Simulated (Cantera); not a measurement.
A perfectly stirred reactor is fed with C2H6 : O2 : N2 = 1 : 5.47 : 20.6 (molar parts), at 0.987 atm; it is adiabatic with a 750 K inlet, and is followed from long to short residence time, starting on the burning branch (τ in s: 0.066, 0.03, 0.013, 0.006, 0.0027, 0.0012, 0.00054, 0.00024, 0.00011, 4.8e-05, 2.2e-05, 9.7e-06).

Computed with Cantera and GRI-Mech 3.0 (53 species, 325 reactions).

**Question.** Predict: blow-out, bracketed by the residence times tried; x(C2H6) at τ = 66.0 ms; x(O2) at τ = 66.0 ms; x(H2) at τ = 66.0 ms; x(O) at τ = 66.0 ms; x(C2H4) at τ = 66.0 ms; x(C2H6) at τ = 0.540 ms; x(O2) at τ = 0.540 ms; x(H2) at τ = 0.540 ms; x(O) at τ = 0.540 ms; x(C2H4) at τ = 0.540 ms.

**Answer.** 
- blow-out, bracketed by the residence times tried = burning at 0.110 ms, out at 48.0 µs
- x(C2H6) at τ = 66.0 ms = 4.19e-7
- x(O2) at τ = 66.0 ms = 0.0708
- x(H2) at τ = 66.0 ms = 0.000404
- x(O) at τ = 66.0 ms = 0.000618
- x(C2H4) at τ = 66.0 ms = 1.12e-6
- x(C2H6) at τ = 0.540 ms = 2.12e-5
- x(O2) at τ = 0.540 ms = 0.0748
- x(H2) at τ = 0.540 ms = 0.00323
- x(O) at τ = 0.540 ms = 0.00499
- x(C2H4) at τ = 0.540 ms = 1.64e-5
